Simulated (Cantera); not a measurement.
A Cantera script and what it prints.

```python
import numpy as np
import cantera as ct

gas_names = """
    O2 CL2
""".split()
cond_names = """
    Ca(L) CaCL2(L) CaO(s)
""".split()


def load(file, names, dense=False):
    # The tables refer to 1 bar. Condensed volumes are neglected.
    table = {s.name: s for s in ct.Species.list_from_file(file)}
    out = []
    for n in names:
        d = dict(table[n].input_data)
        d["thermo"] = dict(d["thermo"], **{"reference-pressure": 1e5})
        if dense:
            d["equation-of-state"] = {"model": "constant-volume", "density": "1e6 g/cm^3"}
        out.append(ct.Species.from_dict(d))
    return out


species = {s.name: s for s in load("nasa_gas.yaml", gas_names) + load("nasa_condensed.yaml", cond_names)}
T = 1725
g = {n: (s.thermo.h(T) - T * s.thermo.s(T)) / (ct.gas_constant * T * np.log(10)) for n, s in species.items()}
valid = cond_names  # the entries whose range holds T


def stable(la, lb):
    # potentials (over RT ln 10) of the two non-metals from log10 p(O2) and log10 p(CL2) in bar
    mu = {}
    mu["O"] = (g["O2"] + la) / 2
    mu["Cl"] = (g["CL2"] + lb) / 2
    cost = {}
    for n in valid:
        c = species[n].composition
        cost[n] = (g[n] - sum(c.get(e, 0) * m for e, m in mu.items())) / c["Ca"]
    return min(cost, key=cost.get)


results = []
for lb in [0, -1.1, -2.2, -3.3, -4.4, -5.6, -6.7, -7.8, -8.9, -10]:
    row = [stable(la, lb) for la in [-14, -13.3, -12.7, -12, -11.3, -10.7, -10, -9.3, -8.7, -8, -7.3, -6.7, -6, -5.3, -4.7, -4, -3.3, -2.7, -2, -1.3, -0.7, 0]]
    results.append(row)
    print(f"{lb:6.1f}  " + " ".join(f"{valid.index(n):x}" for n in row))
print("key: " + ", ".join(f"{i:x} {n}" for i, n in enumerate(valid)))
```

It prints:

```
   0.0  1 1 1 1 1 1 1 1 1 1 1 1 1 1 1 1 1 1 1 1 1 1
  -1.1  1 1 1 1 1 1 1 1 1 1 1 1 1 1 1 1 1 1 1 1 1 1
  -2.2  1 1 1 1 1 1 1 1 1 1 1 1 1 1 1 1 1 1 1 1 1 1
  -3.3  1 1 1 1 1 1 1 1 1 1 1 1 1 1 1 1 1 1 1 1 1 2
  -4.4  1 1 1 1 1 1 1 1 1 1 1 1 1 1 1 1 1 1 2 2 2 2
  -5.6  1 1 1 1 1 1 1 1 1 1 1 1 1 1 2 2 2 2 2 2 2 2
  -6.7  1 1 1 1 1 1 1 1 1 1 1 2 2 2 2 2 2 2 2 2 2 2
  -7.8  1 1 1 1 1 1 1 2 2 2 2 2 2 2 2 2 2 2 2 2 2 2
  -8.9  1 1 1 1 2 2 2 2 2 2 2 2 2 2 2 2 2 2 2 2 2 2
 -10.0  1 2 2 2 2 2 2 2 2 2 2 2 2 2 2 2 2 2 2 2 2 2
key: 0 Ca(L), 1 CaCL2(L), 2 CaO(s)
```

Source: NASA polynomial tables (part measured, part estimated), evaluated in Cantera. Not in the tables: oxide halides.
